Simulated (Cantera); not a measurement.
Source: NASA polynomial tables (part measured, part estimated), evaluated in Cantera. Values are per mole of reaction as written; species without (g) are pure solids or liquids, kept so even where they would boil at 1 bar.

Q: Between 573 and 798 K, where is each reaction favourable under standard conditions?
- O(g) + Hg → HgO

A: 
- O(g) + Hg → HgO: ΔG° is -244 kJ at 573 K and -207 kJ at 798 K; it stays negative (K > 1). ΔH° is -338 kJ and ΔS° -164 J/K at 798 K.
